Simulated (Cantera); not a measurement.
CH3SiCl3 + H2 + CH4 (silicon carbide growth)

Input: 1 mol CH3SiCl3, a varied amount of H2, 0.34 mol CH4, at 64.0 mbar.

Cantera equilibrium calculation (NASA polynomials, part measured and part estimated; ideal gas, pure solids and liquids). Candidate condensed phases: C, C6H6, C7H8, C8H18, Si, SiC; 109 gas species. The feed counts by its element totals alone. The tables' values for SiCl3 are old estimates. Kinetics and transport are ignored.

Stable condensed phases:

```
T in °C \ n(H2) in mol
          16  21  28  36  48  63  82 110 140 180 240 320 420
   1827    A   A   A   A   A   A   A   A   B   B   B   B   B
   1677    A   A   A   A   A   A   A   A   A   A   A   B   B
   1527    A   A   A   A   A   A   A   A   A   A   A   A   A
   1377    A   A   A   A   A   A   A   A   A   A   A   A   A
   1227    A   A   A   A   A   A   A   A   A   A   A   A   A
   1077    A   A   A   A   A   A   A   A   A   A   A   A   A
    927    A   A   A   A   A   A   A   A   A   A   A   A   B
    777    A   A   A   A   A   A   A   B   B   B   B   B   B
    627    A   A   A   A   B   B   B   B   B   B   B   B   B
```

A: C + SiC; B: SiC.
